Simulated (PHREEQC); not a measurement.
Predominance of Fe at 25 °C: total Fe 2e-07 mol/kgw, in an inert sodium salt; pH is set by adding NaOH or an inert acid, and the ionic strength runs from 0.010 to 0.46 mol/kgw over the map. No CO2 enters from the air. The second axis is log10 of total S(6) in mol/kgw; Fe is present as Fe(3), under 0.21 atm of O2. Only these solids could form: Goethite, Jarosite-Na.  Each point names the form that holds most of the Fe.

All values are PHREEQC results (ion-association model, wateq4f.dat), not measurements.

**Question.** Which form predominates at each of these points? (1) pH 2, log total S(6) -1.73; (2) pH 10.12, log total S(6) -1.32; (3) pH 9.5, log total S(6) -5.9; (4) pH 2, log total S(6) -0.9.

**Answer.** (1) FeSO4+; (2) Goethite (solid); (3) Goethite (solid); (4) FeSO4+.

Phases and species missing from the database can't appear, and slow reactions may keep a real system off this map.
